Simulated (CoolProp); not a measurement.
The fluid at 298.15 K and 4.55 MPa is throttled through a valve to 2.26 MPa with no heat exchange. The same conditions are run with several fluids, on thermodynamics alone (safety and materials aside).

Model: reference Helmholtz-energy equation of state of each fluid (R404A: Lemmon 2003; R114: Platzer 1990; cyclohexane: Zhou 2014; diethyl ether: Thol 2014; the fluoroketone C6F12O (FK-5-1-12): McLinden 2015), in CoolProp. The equations of Platzer and Polt are older, rougher fits. Blends and air are pseudo-pure fits.

```json
[
 {"fluid": "R404A", "temperature change (K)": "-0.4", "final density (kg/m³)": "1060"},
 {"fluid": "R114", "temperature change (K)": "+0.6", "final density (kg/m³)": "1460"},
 {"fluid": "cyclohexane", "temperature change (K)": "+1.0", "final density (kg/m³)": "775"},
 {"fluid": "diethyl ether", "temperature change (K)": "+0.7", "final density (kg/m³)": "710"},
 {"fluid": "the fluoroketone C6F12O (FK-5-1-12)", "temperature change (K)": "+0.6", "final density (kg/m³)": "1610"}
]
```
